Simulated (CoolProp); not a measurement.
CF3OCH3 (HFE-143m) along the isotherm 245 K: Z from the reference equation and from simpler models built on Tc = 377.9 K, pc = 36.45 bar, ω = 0.289; each cubic takes its own stable root.

Computed with CoolProp (reference Helmholtz-energy equation of state, Akasaka 2012).

| p (bar) | phase | reference | Soave-Redlich-Kwong | Peng-Robinson |
|---|---|---|---|---|
| 4.8 | liquid | 0.01886 | 0.02238 | 0.01981 |
| 9.6 | liquid | 0.03768 | 0.04469 | 0.03956 |
| 14.4 | liquid | 0.05647 | 0.06694 | 0.05927 |
| 19.2 | liquid | 0.07521 | 0.08912 | 0.07893 |
| 24 | liquid | 0.09392 | 0.1112 | 0.09854 |
| 28.8 | liquid | 0.1126 | 0.1333 | 0.1181 |
